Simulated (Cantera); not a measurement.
What does this Cantera script print?

```python
import numpy as np
import cantera as ct

gas_names = """
    C CH CH2 CH3 CH2OH CH3O CH4 CH3OH CN CO CO2 COOH C2 C2H CHCO,ketyl C2H2,acetylene C2H2,vinylidene
    CH2CO,ketene C2H3,vinyl CH3CN CH3CO,acetyl C2H4 C2H4O,ethylen CH3CHO,ethanal CH3COOH (HCOOH)2 C2H5
    C2H6 CH3OCH3 C2H5OH CCN CNC C2N2 C2O C3 C3H3,propargyl C3H4,allene C3H4,propyne C3H4,cyclo-
    C3H5,allyl C3H6,propylene C3H6,cyclo- C3H6O C3H7,n-propyl C3H7,i-propyl C3H8 C3H8O,1propanol
    C3H8O,2propanol C3O2 C4 C4H2 C4H4,1,3-cyclo- C4H6,butadiene C4H6,2-butyne C4H6,cyclo- C4H8,1-butene
    C4H8,cis2-buten C4H8,tr2-butene C4H8,isobutene C4H8,cyclo- (CH3COOH)2 C4H9,n-butyl C4H9,i-butyl
    C4H9,s-butyl C4H9,t-butyl C4H10,isobutane C4H10,n-butane C4N2 C5 C5H6,1,3cyclo- C5H8,cyclo-
    C5H10,1-pentene C5H10,cyclo- C5H11,pentyl C5H11,t-pentyl C5H12,n-pentane C5H12,i-pentane
    CH3C(CH3)2CH3 C6H2 C6H5,phenyl C6H5O,phenoxy C6H6 C6H5OH,phenol C6H10,cyclo- C6H12,1-hexene
    C6H12,cyclo- C6H13,n-hexyl C7H7,benzyl C7H8 C7H8O,cresol C7H14,1-heptene C7H15,n-heptyl
    C7H16,n-heptane C8H8,styrene C8H10,ethylbenz C8H16,1-octene C8H17,n-octyl C8H18,isooctane
    C8H18,n-octane C9H19,n-nonyl C10H8,naphthale C10H21,n-decyl C12H9,o-bipheny C12H10,bipheny H HCN HCO
    HCCN HNC HNCO HNO HNO2 HNO3 HO2 H2 HCHO,formaldehy HCOOH H2O H2O2 N NCO NH NH2 NH3 NH2OH NO NO2 NO3
    N2 N2H2 N2H4 N2O O OH O2 O3 Ti TiO TiO2
""".split()
cond_names = """
    C(gr) C6H6(L) C7H8(L) C8H18(L),n-octa H2O(s) H2O(L) Ti(a) Ti(b) Ti(L) TiC(s) TiC(L) TiN(s) TiN(L)
    TiO(a) TiO(b) TiO(L) TiO2(ru) TiO2(L) Ti2O3(a) Ti2O3(b) Ti2O3(L) Ti3O5(a) Ti3O5(b) Ti3O5(L) Ti4O7(s)
    Ti4O7(L)
""".split()


def load(file, names, dense=False):
    # The tables refer to 1 bar. Condensed volumes are neglected.
    table = {s.name: s for s in ct.Species.list_from_file(file)}
    out = []
    for n in names:
        d = dict(table[n].input_data)
        d["thermo"] = dict(d["thermo"], **{"reference-pressure": 1e5})
        if dense:
            d["equation-of-state"] = {"model": "constant-volume", "density": "1e6 g/cm^3"}
        out.append(ct.Species.from_dict(d))
    return out


gas = ct.Solution(thermo="ideal-gas", species=load("nasa_gas.yaml", gas_names))
cond = {s.name: ct.Solution(thermo="fixed-stoichiometry", species=[s], name=s.name)
        for s in load("nasa_condensed.yaml", cond_names, dense=True)}
atoms = {
    'Ti(NMe2)4': {'Ti': 1, 'C': 8, 'H': 24, 'N': 4},
    'H2O': {'H': 2, 'O': 1},
}
top_T = {'C(gr)': 4500}  # K; cautious upper limits of use, not melting points


def equilibrate(T, P, feed):
    n = {}
    for name, mol in feed.items():
        for a, k in atoms[name].items():
            n[a] = n.get(a, 0.0) + k * mol
    gas.TPX = T, P, n
    mass = sum(n.values()) * gas.mean_molecular_weight
    gas.equilibrate("TP")
    valid = [c for c in cond.values() if c.min_temp <= T <= top_T.get(c.name, c.max_temp)]
    mix = ct.Mixture([(gas, mass / gas.mean_molecular_weight)] + [(c, 0.0) for c in valid])
    mix.T, mix.P = T, P
    mix.equilibrate("TP", solver="vcs", rtol=1e-11, max_steps=5000)
    return mix


results = []
T = 1098.15  # K
P = 1333.22  # Pa
for m in [0.4, 0.64, 1, 1.7, 2.7, 4.3, 6.9, 11, 18, 29]:
    feed = {'Ti(NMe2)4': 1, 'H2O': m}  # mol
    mix = equilibrate(T, P, feed)
    results.append((T, P, feed, dict(zip(mix.species_names, mix.species_moles))))

top = {s: max(r[3][s] / sum(r[3][g] for g in gas_names) for r in results) for s in gas_names}
cols = sorted((s for s in top if top[s] > 1e-06), key=lambda s: -top[s])[:7]
seen = [c for c in cond_names if any(r[3].get(c, 0) > 1e-12 for r in results)]
print("log10 of partial pressures in bar; condensed amounts in mol")
print(f"{'n(H2O)':>10s}" + "".join(f"{s[:9]:>10s}" for s in cols + seen))
for T, P, feed, n in results:
    ng = sum(n[g] for g in gas_names)
    print(f"{feed['H2O']:10.4g}" + "".join(f"{np.log10(max(n[s] / ng * P / 1e5, 1e-99)):10.3f}" for s in cols)
          + "".join(f"{n.get(c, 0):10.4g}" for c in seen))
```

Result:

```
log10 of partial pressures in bar; condensed amounts in mol
    n(H2O)        H2       H2O        CO        N2       CO2       CH4       HCN     C(gr)    TiN(s)  TiO2(ru)  Ti4O7(s)
       0.4    -1.937    -6.403    -3.429    -2.854    -7.898    -5.312    -7.059     7.595         1         0         0
      0.64    -1.943    -6.220    -3.239    -2.869    -7.518    -5.324    -7.070     7.355         1         0         0
         1    -1.952    -6.055    -3.066    -2.889    -7.172    -5.341    -7.084     6.996         1         0         0
       1.7    -1.957    -6.008    -3.014    -2.878    -7.068    -5.352    -7.082     6.792    0.7164         0    0.0709
       2.7    -1.961    -6.005    -3.006    -2.851    -7.052    -5.360    -7.070     6.668    0.2154         0    0.1961
       4.3    -1.982    -5.808    -2.788    -2.893    -6.617    -5.402    -7.101     5.446         0         0      0.25
       6.9    -2.015    -5.632    -2.579    -2.990    -6.200    -5.467    -7.166     2.849         0         0      0.25
        11    -2.046    -3.522    -2.505    -3.093    -3.984    -7.596    -9.299         0         0         1         0
        18    -2.103    -2.676    -2.676    -3.176    -3.253    -8.784   -10.444         0         0         1         0
        29    -2.183    -2.381    -2.892    -3.282    -3.093    -9.535   -11.127         0         0         1         0
```

Equilibrium computed with Cantera from the NASA thermochemical tables; the gas is ideal and each condensed phase is pure. The feed counts by its element totals alone. Mutual solubility and eutectic melting of coexisting phases are not modelled. TiN: taken at fixed stoichiometry. Condensed phases not in the tables: Magnéli phases beyond Ti4O7.
